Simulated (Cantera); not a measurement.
Source: NASA polynomial tables (part measured, part estimated), evaluated in Cantera. Values are per mole of reaction as written; species without (g) are pure solids or liquids, kept so even where they would boil at 1 bar.

### Question
Between 300 and 1025 K, where is each reaction favourable under standard conditions?
- 2 K(g) + S = K2S

### Answer
- 2 K(g) + S = K2S: ΔG° is -483 kJ at 300 K and -311 kJ at 1025 K; it stays negative (K > 1). ΔH° is -544 kJ and ΔS° -228 J/K at 1025 K.
